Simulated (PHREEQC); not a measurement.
PHREEQC input (ion-association model, wateq4f.dat):

```
SOLUTION_MASTER_SPECIES
  Tma  Tma+  0  Tma  74.145  # tetramethylammonium, taken as a free cation
SOLUTION_SPECIES
  Tma+ = Tma+
    -log_k 0
    -gamma 4.0 0
SOLUTION 1
  temp 85
  units mol/kgw
  pH 7 charge
  Tma 0.0011
  C(4) 0.048
  Na 0.096
END
```

Output (species under 1e-10 mol/kgw left out):

```
Initial solution 1.

-----------------------------Solution composition------------------------------

	Elements           Molality       Moles

	C(4)              4.800e-02   4.800e-02
	Na                9.600e-02   9.600e-02
	Tma               1.100e-03   1.100e-03

----------------------------Description of solution----------------------------

                                       pH  =  10.098      Charge balance
                                       pe  =   4.000
                        Activity of water  =   0.998
                 Ionic strength (mol/kgw)  =   6.690e-02
                       Mass of water (kg)  =   1.000e+00
                 Total alkalinity (eq/kg)  =   9.710e-02
                       Total CO2 (mol/kg)  =   4.800e-02
                       Temperature (°C)  =  85.00
                  Electrical balance (eq)  =  -4.670e-12
 Percent error, 100*(Cat-|An|)/(Cat+|An|)  =  -0.00
                               Iterations  =   8
                                  Total H  = 1.110212e+02
                                  Total O  = 5.565514e+01

----------------------------Distribution of species----------------------------

                                               Log       Log       Log    mole V
   Species          Molality    Activity  Molality  Activity     Gamma  cm³/mol

   OH-             4.923e-03   3.783e-03    -2.308    -2.422    -0.114     (0)
   H2O             5.551e+01   9.981e-01     1.744    -0.001     0.000     18.60
C(4)          4.800e-02
   NaCO3-          3.715e-02   2.941e-02    -1.430    -1.531    -0.101     (0)
   CO3-2           7.026e-03   2.760e-03    -2.153    -2.559    -0.406     (0)
   HCO3-           3.746e-03   2.966e-03    -2.426    -2.528    -0.101     (0)
   NaHCO3          7.567e-05   7.685e-05    -4.121    -4.114     0.007     (0)
   CO2             5.316e-07   5.398e-07    -6.274    -6.268     0.007     (0)
Na            9.600e-02
   Na+             5.877e-02   4.608e-02    -1.231    -1.336    -0.106     (0)
   NaCO3-          3.715e-02   2.941e-02    -1.430    -1.531    -0.101     (0)
   NaHCO3          7.567e-05   7.685e-05    -4.121    -4.114     0.007     (0)
Tma           1.100e-03
   Tma+            1.100e-03   8.526e-04    -2.959    -3.069    -0.111     (0)

------------------------------Saturation indices-------------------------------

  Phase               SI** log IAP   log K(358 K,   1 atm)

  CO2(g)           -4.35     -6.27   -1.92  CO2
  H2(g)           -28.20    -31.56   -3.37  H2
  H2O(g)           -0.22     -0.00    0.22  H2O
  Nahcolite        -3.77     -3.86   -0.09  NaHCO3
  Natron           -5.86     -5.24    0.62  Na2CO3:10H2O
  O2(g)           -10.03    -13.14   -3.11  O2
  Thermonatrite    -5.01     -5.23   -0.22  Na2CO3:H2O
  Trona            -6.09     -9.10   -3.01  NaHCO3:Na2CO3:2H2O

**For a gas, SI = log10(fugacity). Fugacity = pressure * phi / 1 atm.
  For ideal gases, phi = 1.
```

No solid was allowed to form. Species that the database lacks are ignored. (CH3)4N+ isn't in the database: it is added as a free cation with an ion size of 4 Å. At this temperature some constants are extrapolated from 25 °C, and those without enthalpy data are left unchanged. Rows of some solids may be left out of the saturation table. The pe isn't typed and stays at its default of 4, so the indices of metals, sulfur and redox gases mean little. Solids whose constants lack an enthalpy keep their 25 °C log K in the table.
